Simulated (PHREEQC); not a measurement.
1.5 g of hydrous ferric oxide (600 m²/g; 0.2 weak and 0.005 strong sites per Fe, Dzombak-Morel constants, diffuse double layer) in 1 kg of water with 0.01 mol/kgw of an inert sodium salt and 0.11 mmol/kgw Na2SO4 and 2 mmol/kgw NaAsO2, at 25 °C; the pH is set by adding NaOH or the inert anion's acid. The system is closed to oxygen. No CO2 enters from the air. Nothing may precipitate in this run.

The series has 17 steps of pH, from 3 to 11.

The numbers come from PHREEQC with the ion-association model, wateq4f.dat.

Task: Near which pH is half of the S sorbed, and on which side is more sorbed?

Result: Near pH 6.5, with more sorbed at lower pH.

Species that the database lacks are ignored. The oxide is taken as insoluble; below pH 4 it would dissolve.
